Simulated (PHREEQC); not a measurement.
PHREEQC input (ion-association model, wateq4f.dat):

```
SOLUTION_SPECIES
  PO4-3 + 3H+ = H3PO4  # constants of phreeqc.dat
    -log_k 21.721
    -delta_h -10.1 kJ
SOLUTION 1
  temp 25
  units mol/kgw
  pH 7 charge
  F 0.10362
  N(-3) 0.051
  Si 0.00027
  P 0.001
END
```

Output (species under 1e-12 mol/kgw left out):

```
Initial solution 1.

-----------------------------Solution composition------------------------------

	Elements           Molality       Moles

	F                 1.036e-01   1.036e-01
	N(-3)             5.100e-02   5.100e-02
	P                 1.000e-03   1.000e-03
	Si                2.700e-04   2.700e-04

----------------------------Description of solution----------------------------

                                       pH  =   3.145      Charge balance
                                       pe  =   4.000
                        Activity of water  =   0.998
                 Ionic strength (mol/kgw)  =   5.211e-02
                       Mass of water (kg)  =   1.000e+00
                 Total alkalinity (eq/kg)  =  -5.362e-02
                       Temperature (°C)  =  25.00
                  Electrical balance (eq)  =  -1.203e-17
 Percent error, 100*(Cat-|An|)/(Cat+|An|)  =  -0.00
                               Iterations  =  16
                                  Total H  = 1.112710e+02
                                  Total O  = 5.551022e+01

----------------------------Distribution of species----------------------------

                                               Log       Log       Log    mole V
   Species          Molality    Activity  Molality  Activity     Gamma  cm³/mol

   H+              8.400e-04   7.158e-04    -3.076    -3.145    -0.070      0.00
   OH-             1.725e-11   1.395e-11   -10.763   -10.855    -0.092     (0)
   H2O             5.551e+01   9.975e-01     1.744    -0.001     0.000     18.07
F             1.036e-01
   F-              4.395e-02   3.554e-02    -1.357    -1.449    -0.092     (0)
   HF              3.769e-02   3.815e-02    -1.424    -1.419     0.005     (0)
   HF2-            6.433e-03   5.202e-03    -2.192    -2.284    -0.092     (0)
   H2F2            3.747e-03   3.793e-03    -2.426    -2.421     0.005     (0)
   SiF6-2          2.700e-04   1.238e-04    -3.569    -3.907    -0.339     (0)
N(-3)         5.100e-02
   NH4+            5.100e-02   4.176e-02    -1.292    -1.379    -0.087     (0)
   NH3             3.325e-08   3.325e-08    -7.478    -7.478     0.000     (0)
P             1.000e-03
   H2PO4-          9.206e-04   7.607e-04    -3.036    -3.119    -0.083     (0)
   H3PO4           7.921e-05   8.017e-05    -4.101    -4.096     0.005     (0)
   HPO4-2          1.439e-07   6.599e-08    -6.842    -7.181    -0.339     (0)
Si            2.700e-04
   SiF6-2          2.700e-04   1.238e-04    -3.569    -3.907    -0.339     (0)

------------------------------Saturation indices-------------------------------

  Phase               SI** log IAP   log K(298 K,   1 atm)

  Chalcedony       -9.26    -12.81   -3.55  SiO2
  Cristobalite     -9.23    -12.81   -3.59  SiO2
  H2(g)           -14.29    -17.44   -3.15  H2
  H2O(g)           -1.51     -0.00    1.51  H2O
  NH3(g)           -9.25     -7.48    1.77  NH3
  O2(g)           -54.61    -57.50   -2.89  O2
  Quartz           -8.83    -12.81   -3.98  SiO2
  Silicagel        -9.79    -12.81   -3.02  SiO2
  SiO2(a)         -10.10    -12.81   -2.71  SiO2

**For a gas, SI = log10(fugacity). Fugacity = pressure * phi / 1 atm.
  For ideal gases, phi = 1.
```

Precipitation was switched off in this run. wateq4f.dat counts part of the HF as a dimer, H2F2, which phreeqc.dat doesn't know; its constant is uncertain. H3PO4, which wateq4f.dat lacks, is added to it with the constant of phreeqc.dat. SiF6-2 is the database's only silicon fluoride. Rows of some solids may be left out of the saturation table. The pe isn't typed and stays at its default of 4, so the indices of metals, sulfur and redox gases mean little.
